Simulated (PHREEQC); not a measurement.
Arsenic or selenium liquor: an equilibrium model

A solution holds 1.5 mmol/kgw H3AsO3, 0.82 mmol/kgw NaOH and 78 mmol/kgw NaCl, at 25 °C. Closed to the air; pH follows from the charge balance.

Model: ion-association model, wateq4f.dat, run in PHREEQC.

Each row changes one thing in this solution. No solid was allowed to form.

```csv
case,pH,H3AsO3 (mol/kgw),SI of Halite (NaCl),SI of Arsenolite (As2O3)
as made,9.11,0.000696,-4.00,-4.92
0.05 mol/kgw H2S added,4.62,[?],-4.00,-19.14
diluted 100-fold with water,8.64,1.13e-5,-7.82,-8.51
NaOH left out,5.97,0.00150,-4.00,[?]
H3AsO3 from 0.0015 to 0.0003 mol/kgw,[?],[?],-4.00,-8.81
NaCl from 0.078 to 0.0858 mol/kgw,9.10,0.000696,-3.92,[?]
```

Problem. Complete the blanks.

Solution. 
- 0.05 mol/kgw H2S added, H3AsO3 (mol/kgw): 5.38e-11
- NaOH left out, SI of Arsenolite (As2O3): -4.25
- H3AsO3 from 0.0015 to 0.0003 mol/kgw, pH: 10.62
- H3AsO3 from 0.0015 to 0.0003 mol/kgw, H3AsO3 (mol/kgw): 7.82e-6
- NaCl from 0.078 to 0.0858 mol/kgw, SI of Arsenolite (As2O3): -4.91

Species that the database lacks are ignored. Some of these states are supersaturated (in Orpiment (slow to form), for instance). The polysulfide entries of wateq4f.dat were taken out for this run.
